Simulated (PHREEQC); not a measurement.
Model water analysis in mmol/kgw, 25 °C, pH 7.02, pe 9.5: Na 62.1; K 2.54; Ca 3.14; Mg 30; Cl 132; S(6) 2.46; Alkalinity (meq/kgw) 0.0575; O(0) (counted as O atoms) 0.52; Ba 0.02; Br 0.354; Zn 0.271; Li 0.0752; Sr 3.36.

Valence states are taken as typed.

Computed with PHREEQC (ion-association model, phreeqc.dat).

```tsv
quantity	before	after
Mg+2 (mol/kgw)	0.0291	0.0291
SO4-2 (mol/kgw)	0.00127	0.00127
Zn+2 (mol/kgw)	0.000232	0.000229
HCO3- (mol/kgw)	4.42e-5	3.97e-5
Ba+2 (mol/kgw)	1.89e-5	1.89e-5
CO2 (mol/kgw)	6.92e-6	3.11e-6
SI of Celestite (SrSO4)	+0.29	+0.29
SI of Barite (BaSO4)	+1.19	+1.19
```

Question: What was changed between the two runs?
A) pH from 7.02 to 7.32 at the same alkalinity
B) all concentrations times 2 at the same typed pH
C) temperature from 25 to 5 °C at the same typed pH
D) Na from 62.1 to 31.1 mmol/kgw

Answer: A, pH from 7.02 to 7.32 at the same alkalinity

This is a speciation only: nothing precipitates in the calculation. Some of these states are supersaturated (in Barite, Celestite, for instance).
